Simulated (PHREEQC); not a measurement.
A solution holds 0.028 mol/kgw KF, 0.0011 mol/kgw MnSO4 and 0.0058 mol/kgw NaAsO2, at 50 °C. Closed to the air; pH follows from the charge balance.

The numbers come from PHREEQC with the ion-association model, wateq4f.dat.

```
Quantity                  Result
----------------  --------------
pH                          9.64
ionic strength    0.0369 mol/kgw
total alkalinity     5.80 meq/kg
```

```tsv
species	molality	activity	log γ
F-	0.0279	0.0230	-0.084
K+	0.0279	0.0230	-0.083
Na+	0.00572	0.00477	-0.079
H2AsO3-	0.00521	0.00433	-0.080
SO4-2	0.000915	0.000445	-0.313
Mn+2	0.000687	0.000347	-0.297
```

No solid was allowed to form. Constants without temperature data keep their 25 °C values here.
